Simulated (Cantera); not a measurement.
An adiabatic, constant-volume homogeneous reactor starts with 1.36 % CH₄, 0.163 % C₂H₆, 1.30 % C₃H₈, 20.4 % O₂, 76.8 % N₂, at 1450 K and 0.250 bar.

Detailed kinetics in Cantera: GRI-Mech 3.0 (53 species, 325 reactions). GRI-Mech 3.0 was tuned for natural gas; its chemistry of propane as a main component is partial and can be far from experiment.

One state of this run: T (K) = 2490; P (bar) = 0.441; x CH₄ = <1e-12; x C₂H₆ = <1e-12; x C₃H₈ = <1e-12; x H₂O₂ = 1.03e-7; x CH₂CO = <1e-12; x C₂H₄ = <1e-12; x OH = 0.0121. x: mole fraction; the columns are a selection and need not sum to one.

**Question.** Which value of t (s) does it belong to?
A) 0.200
B) 1.36e-5
C) 0.000242
D) 0.000632

**Answer.** A, 0.200
